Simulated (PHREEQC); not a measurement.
Part of a PHREEQC output (ion-association model, wateq4f.dat) (species under 1e-09 mol/kgw left out):

```
Initial solution 1.

-----------------------------Solution composition------------------------------

	Elements           Molality       Moles

	Cl                1.090e-03   1.090e-03
	Cu(2)             1.100e-03   1.100e-03
	Fe(3)             4.000e-05   4.000e-05
	N(5)              2.200e-03   2.200e-03

----------------------------Description of solution----------------------------

                                       pH  =   3.017      Charge balance
                                       pe  =   4.000
                        Activity of water  =   1.000
                 Ionic strength (mol/kgw)  =   4.370e-03
                       Mass of water (kg)  =   1.000e+00
                 Total alkalinity (eq/kg)  =  -1.050e-03
                       Temperature (°C)  =  75.00
                  Electrical balance (eq)  =   1.340e-12
 Percent error, 100*(Cat-|An|)/(Cat+|An|)  =   0.00
                               Iterations  =  10
                                  Total H  = 1.110135e+02
                                  Total O  = 5.551288e+01

----------------------------Distribution of species----------------------------

                                               Log       Log       Log    mole V
   Species          Molality    Activity  Molality  Activity     Gamma  cm³/mol

   H+              1.033e-03   9.615e-04    -2.986    -3.017    -0.031      0.00
   H2O             5.551e+01   9.999e-01     1.744    -0.000     0.000     18.48
Cl            1.090e-03
   Cl-             1.071e-03   9.893e-04    -2.970    -3.005    -0.035     (0)
   CuCl+           1.873e-05   1.730e-05    -4.728    -4.762    -0.034     (0)
   FeCl+2          2.313e-08   1.697e-08    -7.636    -7.770    -0.134     (0)
   CuCl2           1.459e-08   1.461e-08    -7.836    -7.835     0.000     (0)
Cu(2)         1.100e-03
   Cu+2            1.081e-03   7.985e-04    -2.966    -3.098    -0.132     (0)
   CuCl+           1.873e-05   1.730e-05    -4.728    -4.762    -0.034     (0)
   CuCl2           1.459e-08   1.461e-08    -7.836    -7.835     0.000     (0)
   CuOH+           8.986e-09   8.304e-09    -8.046    -8.081    -0.034     (0)
   Cu2(OH)2+2      2.904e-09   2.118e-09    -8.537    -8.674    -0.137     (0)
Fe(3)         4.000e-05
   Fe(OH)2+        2.304e-05   2.134e-05    -4.638    -4.671    -0.033     (0)
   FeOH+2          1.664e-05   1.221e-05    -4.779    -4.913    -0.134     (0)
   Fe+3            2.784e-07   1.462e-07    -6.555    -6.835    -0.280     (0)
   FeCl+2          2.313e-08   1.697e-08    -7.636    -7.770    -0.134     (0)
   Fe(OH)3         1.846e-08   1.848e-08    -7.734    -7.733     0.000     (0)
   Fe2(OH)2+4      2.417e-09   6.841e-10    -8.617    -9.165    -0.548     (0)
N(5)          2.200e-03
   NO3-            2.200e-03   2.030e-03    -2.658    -2.693    -0.035     (0)

------------------------------Saturation indices-------------------------------

  Phase               SI** log IAP   log K(348 K,   1 atm)

  Atacamite        -5.52     -0.15    5.37  Cu2(OH)3Cl
  Cu(OH)2          -4.10      2.94    7.03  Cu(OH)2
  Cu2(OH)3NO3      -7.25      0.16    7.41  Cu2(OH)3NO3
  Fe(OH)2.7Cl.3     3.45      0.41   -3.04  Fe(OH)2.7Cl0.3
  Fe(OH)3(a)       -2.67      2.22    4.89  Fe(OH)3
  Goethite          4.74      2.22   -2.52  FeOOH
  H2(g)           -14.03    -17.37   -3.34  H2
  H2O(g)           -0.40     -0.00    0.40  H2O
  Hematite         11.69      4.43   -7.26  Fe2O3
  Maghemite        -1.95      4.43    6.39  Fe2O3
  Melanothallite  -11.54     -9.11    2.43  CuCl2
  O2(g)           -40.72    -43.82   -3.10  O2
  Tenorite         -3.08      2.94    6.02  CuO

**For a gas, SI = log10(fugacity). Fugacity = pressure * phi / 1 atm.
  For ideal gases, phi = 1.
```

Problem. What share of the Cl does its main species hold, and what mean charge does dissolved Cl carry?

Solution. Cl- holds 98 % of the Cl; over all its species the charge per Cl is -0.97.

Precipitation was switched off in this run. Saturation is exceeded, for instance for Hematite (slow to form), Goethite (slow to form); the values hold only as long as no solid forms. Complexes and solids missing from the database can't appear. At this temperature some constants are extrapolated from 25 °C, and those without enthalpy data are left unchanged. Rows of some solids may be left out of the saturation table. The pe isn't typed and stays at its default of 4, so the indices of metals, sulfur and redox gases mean little. Solids whose constants lack an enthalpy keep their 25 °C log K in the table.
